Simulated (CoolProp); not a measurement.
A single-stage vapour-compression cycle with the fluid: evaporating at 281.15 K (dew point), condensing at 351.15 K (bubble point), superheat 0 K, subcooling 2 K, compressor efficiency 0.6, no pressure losses. The same conditions are run with several fluids, on thermodynamics alone (safety and materials aside).

Model: reference Helmholtz-energy equation of state of each fluid (isohexane: Lemmon 2006; R22: Kamei 1995; 1-butene: Lemmon 2005; R134a: Tillner-Roth 1994; fluoroethane (R161): Wu 2012; chloromethane (R40): Thol 2014), in CoolProp.

```
fluid                cooling COP  pressure ratio  discharge temperature (K)  refrigerating effect (kJ/kg)  volumetric capacity (kJ/m³)
-------------------  -----------  --------------  -------------------------  ----------------------------  ---------------------------
isohexane                   1.69            13.0                      353.3                           200                         99.2
R22                         1.46            5.50                      406.6                             …                            …
1-butene                    1.66            6.68                          …                           214                          934
R134a                       1.38            6.51                      376.9                          88.5                         1680
fluoroethane (R161)         1.53               …                          …                           200                         2630
chloromethane (R40)            …            6.19                      458.8                           279                         2220
```

Problem. Fill in the missing entries.

Solution. 
- R22, refrigerating effect (kJ/kg): 105
- R22, volumetric capacity (kJ/m³): 2850
- 1-butene, discharge temperature (K): 373.3
- fluoroethane (R161), pressure ratio: 5.59
- fluoroethane (R161), discharge temperature (K): 399.1
- chloromethane (R40), cooling COP: 1.82
